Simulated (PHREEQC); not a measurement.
PHREEQC input (ion-association model, phreeqc.dat):

```
SOLUTION 1
  temp 20
  units mol/kgw
  pH 7 charge
  Br 0.0019
  Cl 0.560122
  Ca 6.1e-05
  Cu(2) 0.28
END
```

Output (species under 1e-08 mol/kgw left out):

```
Initial solution 1.

-----------------------------Solution composition------------------------------

	Elements           Molality       Moles

	Br                1.900e-03   1.900e-03
	Ca                6.100e-05   6.100e-05
	Cl                5.601e-01   5.601e-01
	Cu(2)             2.800e-01   2.800e-01

----------------------------Description of solution----------------------------

                                       pH  =   2.844      Charge balance
                                       pe  =   4.000
    Specific Conductance (µS/cm,  20°C)  = 33075
                        Density (g/cm³)  =   1.03184
                               Volume (L)  =   1.00578
                        Activity of water  =   0.987
                 Ionic strength (mol/kgw)  =   7.226e-01
                       Mass of water (kg)  =   1.000e+00
                 Total alkalinity (eq/kg)  =  -1.900e-03
                       Temperature (°C)  =  20.00
                  Electrical balance (eq)  =   1.192e-10
 Percent error, 100*(Cat-|An|)/(Cat+|An|)  =   0.00
                               Iterations  =   8
                                  Total H  = 1.110143e+02
                                  Total O  = 5.550622e+01

----------------------------Distribution of species----------------------------

                                               Log       Log       Log    mole V
   Species          Molality    Activity  Molality  Activity     Gamma  cm³/mol

   H+              1.901e-03   1.433e-03    -2.721    -2.844    -0.123      0.00
   H2O             5.551e+01   9.867e-01     1.744    -0.006     0.000     18.05
Br            1.900e-03
   Br-             1.900e-03   1.108e-03    -2.721    -2.955    -0.234     24.98
Ca            6.100e-05
   Ca+2            6.100e-05   1.534e-05    -4.215    -4.814    -0.599    -16.80
Cl            5.601e-01
   Cl-             4.981e-01   3.132e-01    -0.303    -0.504    -0.201     18.63
   CuCl+           5.304e-02   3.321e-02    -1.275    -1.479    -0.203      3.27
   CuCl2           4.477e-03   5.287e-03    -2.349    -2.277     0.072     24.79
   CuCl3-          8.576e-06   5.369e-06    -5.067    -5.270    -0.203     (0)
   CuCl4-2         3.920e-08   7.493e-09    -7.407    -8.125    -0.719     (0)
Cu(2)         2.800e-01
   Cu+2            2.225e-01   5.053e-02    -0.653    -1.296    -0.644    -25.30
   CuCl+           5.304e-02   3.321e-02    -1.275    -1.479    -0.203      3.27
   CuCl2           4.477e-03   5.287e-03    -2.349    -2.277     0.072     24.79
   CuCl3-          8.576e-06   5.369e-06    -5.067    -5.270    -0.203     (0)
   CuOH+           5.556e-07   3.479e-07    -6.255    -6.459    -0.203     (0)
   Cu2(OH)2+2      9.898e-08   3.196e-08    -7.004    -7.495    -0.491     (0)
   CuCl4-2         3.920e-08   7.493e-09    -7.407    -8.125    -0.719     (0)

------------------------------Saturation indices-------------------------------

  Phase               SI** log IAP   log K(293 K,   1 atm)

  H2(g)           -13.73    -16.82   -3.09  H2
  H2O(g)           -1.64     -0.01    1.63  H2O
  O2(g)           -57.55    -60.40   -2.85  O2

**For a gas, SI = log10(fugacity). Fugacity = pressure * phi / 1 atm.
  For ideal gases, phi = 1.
```

Precipitation was switched off in this run. The ionic strength is past about 0.7 mol/kgw, beyond the range of this activity model, so the values are rough. Complexes and solids missing from the database can't appear. Rows of some solids may be left out of the saturation table. The pe isn't typed and stays at its default of 4, so the indices of metals, sulfur and redox gases mean little. The printed conductance leaves out ions that have no diffusion coefficient in the database.
